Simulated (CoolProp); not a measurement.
A single-stage vapour-compression cycle with the fluid: evaporating at 204.15 K (dew point), condensing at 249.15 K (bubble point), superheat 8 K, subcooling 5 K, compressor efficiency 0.85, no pressure losses. The same conditions are run with several fluids, on thermodynamics alone (safety and materials aside).

Values from CoolProp's reference Helmholtz-energy equation of state of each fluid (ammonia: Gao 2020; nitrous oxide: Lemmon 2006; CHF3 (R23): Penoncello 2003; R125: Lemmon 2005; C3F8 (R218): Lemmon 2006; carbonyl sulfide: Lemmon 2006).

### Question
Rank ammonia, nitrous oxide, CHF3 (R23), R125, C3F8 (R218), carbonyl sulfide by cooling COP, highest first.

### Answer
R125 (3.27), carbonyl sulfide (3.21), C3F8 (R218) (3.16), CHF3 (R23) (3.08), nitrous oxide (3.04), ammonia (2.99)

```csv
fluid,pressure ratio,discharge temperature (K),refrigerating effect (kJ/kg),volumetric capacity (kJ/m³)
ammonia,13.5,418.2,1310,149
nitrous oxide,5.57,331.2,286,2140
CHF3 (R23),6.03,307.8,181,1550
R125,9.05,276.1,136,300
C3F8 (R218),9.77,254.7,83.2,161
carbonyl sulfide,7.66,344.5,279,371
```
